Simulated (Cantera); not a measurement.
A freely propagating, adiabatic, planar premixed flame of C₂H₆ : O₂ : N₂ = 1 : 3.8 : 14.3 (molar parts), unburnt at 600 K and 128 Torr; mixture-averaged transport, grid criteria slope 0.08 and curve 0.16, no radiation.

Cantera simulation using GRI-Mech 3.0 (53 species, 325 reactions); the numbers are that mechanism's predictions, not measurements. Burning velocities carry a grid error of a few per cent, more on coarse grids.

### Question
How do the results move with these cheaper or finer settings: unity-Lewis-number transport; multicomponent transport; multicomponent+Soret transport; grid criteria slope 0.5, curve 1; grid criteria slope 0.25, curve 0.5; grid criteria slope 0.03, curve 0.06?

### Answer
```csv
setting,laminar burning velocity,thermal thickness,peak x(CO),peak x(O),grid points
as above,167 cm/s,1.47 mm,0.0637,0.00889,167
unity-Lewis-number transport,114 cm/s,1.79 mm,0.0554,0.00984,155
multicomponent transport,167 cm/s,1.49 mm,0.0637,0.00890,168
multicomponent+Soret transport,166 cm/s,1.48 mm,0.0637,0.00894,168
"grid criteria slope 0.5, curve 1",181 cm/s,1.62 mm,0.0641,0.00928,55
"grid criteria slope 0.25, curve 0.5",174 cm/s,1.53 mm,0.0638,0.00911,73
"grid criteria slope 0.03, curve 0.06",165 cm/s,1.45 mm,0.0636,0.00881,370
```
The base run took about 18 core-seconds (a rough figure).
Unity Lewis numbers drop preferential diffusion, which matters most where H2 and H carry the flame; Soret adds thermal diffusion.
